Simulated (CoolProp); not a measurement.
The fluid at 244.57 K and 0.274 MPa is throttled through a valve to 0.00675 MPa with no heat exchange. The same conditions are run with several fluids, on thermodynamics alone (safety and materials aside).

The numbers come from the reference Helmholtz-energy equation of state of each fluid (R13: Platzer 1990; CHF3 (R23): Penoncello 2003; dry air: Lemmon 2000; normal hydrogen: Leachman 2009; CF4 (R14): Platzer 1990) in CoolProp. The equations of Platzer and Polt are older, rougher fits. Blends and air are pseudo-pure fits.

Task: Rank R13, CHF3 (R23), dry air, normal hydrogen, CF4 (R14) by temperature change (K), highest first.

Result: normal hydrogen (+0.0), dry air (-0.9), CF4 (R14) (-2.4), R13 (-5.5), CHF3 (R23) (-6.8)

```json
[
 {"fluid": "R13", "final density (kg/m³)": "0.355"},
 {"fluid": "CHF3 (R23)", "final density (kg/m³)": "0.239"},
 {"fluid": "dry air", "final density (kg/m³)": "0.0965"},
 {"fluid": "normal hydrogen", "final density (kg/m³)": "0.00669"},
 {"fluid": "CF4 (R14)", "final density (kg/m³)": "0.295"}
]
```
